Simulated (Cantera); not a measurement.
Source: NASA polynomial tables (part measured, part estimated), evaluated in Cantera. Values are per mole of reaction as written; species without (g) are pure solids or liquids, kept so even where they would boil at 1 bar. ZrN: taken at fixed stoichiometry.

Task: Between 2573 and 2773 K, where is each reaction favourable under standard conditions?
- N2O(g) + 2 Zr = O(g) + 2 ZrN

Result: 
- N2O(g) + 2 Zr = O(g) + 2 ZrN: ΔG° is -438 kJ at 2573 K and -427 kJ at 2773 K; it stays negative (K > 1). ΔH° is -587 kJ and ΔS° -58 J/K at 2773 K.
